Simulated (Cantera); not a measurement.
**Dilute partial oxidation**

An isothermal, constant-pressure homogeneous reactor starts with 0.397 % C2H4, 0.298 % O2, 99.3 % N2, equivalence ratio 4.0, at 1225 K and 1.01 bar.

Model: GRI-Mech 3.0 (53 species, 325 reactions), integrated in Cantera. GRI-Mech 3.0 was tuned for natural gas; its chemistry of ethylene as a main component is partial and can be far from experiment. GRI-Mech 3.0 stops at C3 and has no aromatics, soot or wall deposition, so with more carbon than oxygen in the feed, carbon stays in small species such as C2H2 where larger ones or solid carbon would form.

| t (s) | x C2H4 | x O2 | x CH3 | x H2O2 | x NO | x C2H2 |
|---|---|---|---|---|---|---|
| 0.000800 | 0.00397 | 0.00298 | 2.43e-8 | <1e-12 | <1e-12 | 1.13e-7 |
| 0.00200 | 0.00323 | 0.00250 | 4.20e-5 | 6.44e-8 | 5.24e-9 | 0.000207 |
| 0.00498 | 0.00218 | 0.00161 | 2.33e-5 | 1.36e-8 | 1.36e-8 | 0.000539 |
| 0.0124 | 0.00149 | 0.000966 | 1.34e-5 | 3.23e-9 | 1.49e-8 | 0.000808 |
| 0.0310 | 0.000962 | 0.000520 | 7.04e-6 | 9.36e-10 | 1.28e-8 | 0.00107 |
| 0.0774 | 0.000587 | 0.000266 | 3.49e-6 | 3.30e-10 | 9.26e-9 | 0.00129 |
| 0.193 | 0.000340 | 0.000134 | 1.73e-6 | 1.26e-10 | 6.38e-9 | 0.00145 |
| 0.482 | 0.000189 | 6.47e-5 | 8.62e-7 | 4.52e-11 | 4.58e-9 | 0.00156 |
| 1.20 | 0.000106 | 2.91e-5 | 4.29e-7 | 1.39e-11 | 3.54e-9 | 0.00162 |
| 3.00 | 6.82e-5 | 1.17e-5 | 2.11e-7 | 3.42e-12 | 2.95e-9 | 0.00165 |
x: mole fraction; the columns are a selection and need not sum to one.

Equilibrium at this temperature and pressure: C2H4 1.41e-6, O2 <1e-12, CH3 6.62e-9, H2O2 <1e-12, NO <1e-12, C2H2 2.51e-5 (gas phase only).
